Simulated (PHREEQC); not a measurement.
Part of a PHREEQC output (ion-association model, wateq4f.dat) (species under 1e-09 mol/kgw left out):

```
Initial solution 1.

-----------------------------Solution composition------------------------------

	Elements           Molality       Moles

	K                 8.100e-02   8.100e-02
	N(-3)             3.900e-02   3.900e-02
	P                 8.100e-02   8.100e-02

----------------------------Description of solution----------------------------

                                       pH  =   6.721      Charge balance
                                       pe  =   4.000
                        Activity of water  =   0.997
                 Ionic strength (mol/kgw)  =   1.549e-01
                       Mass of water (kg)  =   1.000e+00
                 Total alkalinity (eq/kg)  =   3.900e-02
                       Temperature (°C)  =  45.00
                  Electrical balance (eq)  =  -2.518e-10
 Percent error, 100*(Cat-|An|)/(Cat+|An|)  =  -0.00
                               Iterations  =   6
                                  Total H  = 1.112914e+02
                                  Total O  = 5.583022e+01

----------------------------Distribution of species----------------------------

                                               Log       Log       Log    mole V
   Species          Molality    Activity  Molality  Activity     Gamma  cm³/mol

   OH-             2.860e-07   2.058e-07    -6.544    -6.687    -0.143     (0)
   H+              2.372e-07   1.903e-07    -6.625    -6.721    -0.096      0.00
   H2O             5.551e+01   9.966e-01     1.744    -0.001     0.000     18.19
K             8.100e-02
   K+              7.928e-02   5.735e-02    -1.101    -1.241    -0.141     (0)
   KHPO4-          1.715e-03   1.295e-03    -2.766    -2.888    -0.122     (0)
N(-3)         3.900e-02
   NH4+            3.867e-02   2.901e-02    -1.413    -1.537    -0.125     (0)
   NH3             3.253e-04   3.253e-04    -3.488    -3.488     0.000     (0)
P             8.100e-02
   H2PO4-          4.232e-02   3.195e-02    -1.373    -1.496    -0.122     (0)
   HPO4-2          3.696e-02   1.158e-02    -1.432    -1.936    -0.504     (0)
   KHPO4-          1.715e-03   1.295e-03    -2.766    -2.888    -0.122     (0)
   H3PO4           1.080e-06   1.119e-06    -5.967    -5.951     0.015     (0)
   PO4-3           5.433e-07   3.989e-08    -6.265    -7.399    -1.134     (0)

------------------------------Saturation indices-------------------------------

  Phase               SI** log IAP   log K(318 K,   1 atm)

  H2(g)           -21.44    -24.67   -3.23  H2
  H2O(g)           -1.03     -0.00    1.03  H2O
  NH3(g)           -4.88     -3.49    1.39  NH3
  O2(g)           -33.98    -36.99   -3.01  O2

**For a gas, SI = log10(fugacity). Fugacity = pressure * phi / 1 atm.
  For ideal gases, phi = 1.
```

**Question.** What share of the K does its main species hold, and what mean charge does dissolved K carry?

**Answer.** K+ holds 98 % of the K; over all its species the charge per K is 0.96.

Precipitation was switched off in this run. H3PO4, which wateq4f.dat lacks, is added to it with the constant of phreeqc.dat. Away from 25 °C the constants follow the database's enthalpies or fits; those with neither stay at their 25 °C values. Rows of some solids may be left out of the saturation table. The pe isn't typed and stays at its default of 4, so the indices of metals, sulfur and redox gases mean little. Solids whose constants lack an enthalpy keep their 25 °C log K in the table.
